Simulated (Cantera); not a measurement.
Input (Python, Cantera) and output of one run.

```python
import numpy as np
import cantera as ct

gas_names = """
    N2O NO2 NO
""".split()
cond_names = """
    V(cr) V(L) VN(s) VO(s) VO(L) V2O4(I) V2O4(II) V2O4(L)
""".split()


# ... load() reads the species with a 1 bar reference pressure and builds the phases ...
species = {s.name: s for s in load("nasa_gas.yaml", gas_names) + load("nasa_condensed.yaml", cond_names)}
# Each term lists the table entries of one substance; the one whose range holds T is used.
reactions = {
    '2 N2O(g) + 3 V = 3 VN + NO2(g)':
        [(-2, ['N2O']), (-3, ['V(cr)', 'V(L)']), (3, ['VN(s)']), (1, ['NO2'])],
    '2 VO + 4 NO(g) = V2O4 + 2 N2O(g)':
        [(-2, ['VO(s)', 'VO(L)']), (-4, ['NO']), (1, ['V2O4(I)', 'V2O4(II)', 'V2O4(L)']), (2, ['N2O'])],
}


def pick(names, T):
    return next(species[n] for n in names if species[n].thermo.min_temp <= T <= species[n].thermo.max_temp)


results = []
for label, terms in reactions.items():
    print(label)
    print("     T/K   dH/kJ  dS/(J/K)   dG/kJ   log10 K")
    for T in [300, 1075, 1150, 1225, 1300, 1375, 1450, 1525, 1600]:
        used = [(nu, pick(names, T)) for nu, names in terms]
        dH = sum(nu * s.thermo.h(T) for nu, s in used) / 1e6
        dS = sum(nu * s.thermo.s(T) for nu, s in used) / 1e3
        dG = dH - T * dS / 1e3
        logK = -dG * 1e6 / (ct.gas_constant * T * np.log(10))
        results.append((label, T, dH, dS, dG, logK, [s.name for _, s in used]))
        print(f"{T:8g} {dH:8.1f} {dS:8.1f} {dG:8.1f} {logK:8.2f}")
```

Result:

```
2 N2O(g) + 3 V = 3 VN + NO2(g)
     T/K   dH/kJ  dS/(J/K)   dG/kJ   log10 K
     300   -780.5   -174.8   -728.0   126.76
    1075   -772.2   -162.8   -597.1    29.01
    1150   -771.2   -161.9   -584.9    26.57
    1225   -770.2   -161.1   -572.8    24.42
    1300   -769.2   -160.4   -560.8    22.53
    1375   -768.3   -159.7   -548.7    20.85
    1450   -767.4   -159.1   -536.8    19.34
    1525   -766.6   -158.5   -524.9    17.98
    1600   -765.8   -158.0   -513.0    16.75
2 VO + 4 NO(g) = V2O4 + 2 N2O(g)
     T/K   dH/kJ  dS/(J/K)   dG/kJ   log10 K
     300   -765.5   -377.7   -652.2   113.56
    1075   -748.5   -341.3   -381.6    18.54
    1150   -747.5   -340.4   -356.0    16.17
    1225   -746.5   -339.6   -330.5    14.09
    1300   -745.6   -338.9   -305.1    12.26
    1375   -744.8   -338.3   -279.7    10.62
    1450   -744.0   -337.7   -254.3     9.16
    1525   -743.2   -337.2   -229.0     7.84
    1600   -742.5   -336.7   -203.7     6.65
```

Standard-state values (1 bar) from the NASA 1993 polynomials, evaluated with Cantera. VN, VO: taken at fixed stoichiometry. Condensed species are held in their standard states even where they would react or evaporate.
